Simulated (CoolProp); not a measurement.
The fluid at 246.19 K and 0.0194 MPa expands adiabatically to 0.00262 MPa with isentropic efficiency 0.8. The same conditions are run with several fluids, on thermodynamics alone (safety and materials aside).

Model: reference Helmholtz-energy equation of state of each fluid (R1234ze(E): Thol 2016; dry air: Lemmon 2000; R152A: Outcalt 1996; R125: Lemmon 2005), in CoolProp. Blends and air are pseudo-pure fits.

Question: Rank R1234ze(E), dry air, R152A, R125 by work (kJ/kg), highest first.

Answer: dry air (86.1), R152A (42.8), R1234ze(E) (26.0), R125 (24.6)

```json
[
 {"fluid": "R1234ze(E)", "final temperature (K)": "211.3", "final density (kg/m³)": "0.170"},
 {"fluid": "dry air", "final temperature (K)": "160.2", "final density (kg/m³)": "0.0570"},
 {"fluid": "R152A", "final temperature (K)": "194.6", "final density (kg/m³)": "0.107"},
 {"fluid": "R125", "final temperature (K)": "209.0", "final density (kg/m³)": "0.181"}
]
```
